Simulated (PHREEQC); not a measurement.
PHREEQC input (ion-association model, phreeqc.dat):

```
SOLUTION 1
  temp 20
  units mol/kgw
  pH 7 charge
  S(6) 0.211
  Zn 0.023
  Mn(2) 0.018
END
```

Output (species under 1e-12 mol/kgw left out):

```
Initial solution 1.

-----------------------------Solution composition------------------------------

	Elements           Molality       Moles

	Mn(2)             1.800e-02   1.800e-02
	S(6)              2.110e-01   2.110e-01
	Zn                2.300e-02   2.300e-02

----------------------------Description of solution----------------------------

                                       pH  =   0.846      Charge balance
                                       pe  =   4.000
    Specific Conductance (µS/cm,  20°C)  = 52690
                        Density (g/cm³)  =   1.01453
                               Volume (L)  =   1.00845
                        Activity of water  =   0.993
                 Ionic strength (mol/kgw)  =   3.009e-01
                       Mass of water (kg)  =   1.000e+00
                 Total alkalinity (eq/kg)  =  -3.400e-01
                       Temperature (°C)  =  20.00
                  Electrical balance (eq)  =   1.269e-11
 Percent error, 100*(Cat-|An|)/(Cat+|An|)  =   0.00
                               Iterations  =  11
                                  Total H  = 1.113524e+02
                                  Total O  = 5.635022e+01

----------------------------Distribution of species----------------------------

                                               Log       Log       Log    mole V
   Species          Molality    Activity  Molality  Activity     Gamma  cm³/mol

   H+              1.822e-01   1.427e-01    -0.740    -0.846    -0.106      0.00
   H2O             5.551e+01   9.929e-01     1.744    -0.003     0.000     18.05
Mn(2)         1.800e-02
   Mn+2            1.277e-02   3.734e-03    -1.894    -2.428    -0.534    -17.27
   MnSO4           5.234e-03   5.610e-03    -2.281    -2.251     0.030     24.92
S(6)          2.110e-01
   HSO4-           1.578e-01   1.161e-01    -0.802    -0.935    -0.134     40.35
   SO4-2           3.676e-02   9.309e-03    -1.435    -2.031    -0.596     15.66
   ZnSO4           7.077e-03   7.584e-03    -2.150    -2.120     0.030     22.58
   MnSO4           5.234e-03   5.610e-03    -2.281    -2.251     0.030     24.92
   Zn(SO4)2-2      2.041e-03   5.968e-04    -2.690    -3.224    -0.534    -13.21
Zn            2.300e-02
   Zn+2            1.388e-02   3.614e-03    -1.858    -2.442    -0.584    -24.07
   ZnSO4           7.077e-03   7.584e-03    -2.150    -2.120     0.030     22.58
   Zn(SO4)2-2      2.041e-03   5.968e-04    -2.690    -3.224    -0.534    -13.21
   ZnOH+           2.549e-11   1.875e-11   -10.594   -10.727    -0.134     (0)

------------------------------Saturation indices-------------------------------

  Phase               SI** log IAP   log K(293 K,   1 atm)

  H2(g)            -9.73    -12.82   -3.09  H2
  H2O(g)           -1.64     -0.00    1.63  H2O
  Hausmannite     -54.82      7.47   62.29  Mn3O4
  Manganite       -21.24      4.10   25.34  MnOOH
  O2(g)           -65.53    -68.39   -2.85  O2
  Pyrochroite     -15.94     -0.74   15.20  Mn(OH)2
  Pyrolusite      -33.25      8.95   42.19  MnO2:H2O
  Zn(OH)2(e)      -12.26     -0.76   11.50  Zn(OH)2

**For a gas, SI = log10(fugacity). Fugacity = pressure * phi / 1 atm.
  For ideal gases, phi = 1.
```

No solid was allowed to form. Rows of some solids may be left out of the saturation table. The pe isn't typed and stays at its default of 4, so the indices of metals, sulfur and redox gases mean little.
